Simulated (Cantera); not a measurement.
# Dilute partial oxidation

An isothermal, constant-pressure homogeneous reactor starts with C₂H₄ : O₂ : N₂ = 0.0044 : 0.0042 : 1 (molar parts), at 1450 K and 8.90 bar.

Model: GRI-Mech 3.0 (53 species, 325 reactions), integrated in Cantera. GRI-Mech 3.0 was tuned for natural gas; its chemistry of ethylene as a main component is partial and can be far from experiment.

```csv
t (s),x C₂H₄,x O₂,x H₂O,x CH₂O,x OH,x C₂H,x NO₂
0.000600,0.000712,0.00109,0.00200,1.32e-5,7.30e-7,9.60e-9,4.97e-10
0.00179,0.000322,0.000574,0.00240,5.13e-6,1.98e-7,3.45e-9,2.98e-10
0.00535,0.000129,0.000275,0.00263,1.90e-6,5.88e-8,1.34e-9,1.37e-10
0.0160,5.15e-5,0.000113,0.00275,6.55e-7,2.00e-8,5.58e-10,4.87e-11
0.0476,2.79e-5,3.79e-5,0.00278,1.98e-7,7.88e-9,2.47e-10,1.34e-11
0.142,2.29e-5,7.90e-6,0.00277,4.65e-8,4.19e-9,1.39e-10,2.13e-12
0.424,2.28e-5,2.90e-7,0.00269,1.18e-8,3.35e-9,1.15e-10,<1e-12
1.27,2.41e-5,2.04e-11,0.00251,9.29e-9,3.08e-9,1.11e-10,<1e-12
3.78,2.60e-5,<1e-12,0.00226,7.45e-9,2.73e-9,1.07e-10,<1e-12
11.3,2.72e-5,<1e-12,0.00207,5.47e-9,2.44e-9,9.89e-11,<1e-12
33.7,2.67e-5,<1e-12,0.00178,3.23e-9,1.96e-9,8.08e-11,<1e-12
101,2.33e-5,<1e-12,0.00127,1.35e-9,1.28e-9,5.42e-11,<1e-12
300,1.66e-5,<1e-12,0.000698,5.23e-10,6.43e-10,2.98e-11,<1e-12
```
x: mole fraction; the columns are a selection and need not sum to one.

Equilibrium at this temperature and pressure: C₂H₄ 2.39e-8, O₂ <1e-12, H₂O 3.78e-7, CH₂O 2.76e-10, OH <1e-12, C₂H <1e-12, NO₂ <1e-12 (gas phase only).
